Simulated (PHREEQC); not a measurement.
0.028 g of hydrous ferric oxide (600 m²/g; 0.2 weak and 0.005 strong sites per Fe, Dzombak-Morel constants, diffuse double layer) in 1 kg of water with 0.1 mol/kgw of an inert sodium salt, at 25 °C; the pH is set by adding NaOH or the inert anion's acid. O2 is buffered at 0.21 atm. No CO2 enters from the air. No solid was allowed to form.

Base run: PHREEQC, ion-association model, wateq4f.dat. Each further column changes one thing. The table gives surface charge σ (C/m²).

```tsv
pH	base	background salt from 0.1 to 0.01 mol/kgw	oxide from 0.028 to 0.14 g/kgw	0.00015 mol/kgw CuCl2 added
3	0.363	0.324	0.363	0.363
3.5	0.350	0.275	0.350	0.350
4	0.321	…	0.321	0.321
5	0.215	0.113	0.215	0.222
5.5	0.159	0.077	0.159	0.193
6	0.111	…	0.111	0.203
6.5	0.074	0.030	0.074	0.219
7.5	0.022	0.008	0.022	0.159
8	0.004	0.001	0.004	…
8.5	-0.014	-0.005	-0.014	0.059
9	-0.034	-0.013	-0.034	…
10	-0.094	-0.040	-0.094	-0.014
10.5	-0.137	-0.064	-0.137	…
11	-0.190	…	-0.190	-0.073
```

Fill in the missing entries.


- 4, background salt from 0.1 to 0.01 mol/kgw: 0.216
- 6, background salt from 0.1 to 0.01 mol/kgw: 0.049
- 8, 0.00015 mol/kgw CuCl2 added: 0.102
- 9, 0.00015 mol/kgw CuCl2 added: 0.029
- 10.5, 0.00015 mol/kgw CuCl2 added: -0.038
- 11, background salt from 0.1 to 0.01 mol/kgw: -0.099

The oxide is taken as insoluble; below pH 4 it would dissolve. In at least one series the solution becomes supersaturated in solids that the run did not let form, among them Tenorite, Atacamite. The database's constant for dissolved Cu(OH)2 is higher than later reviews accept.
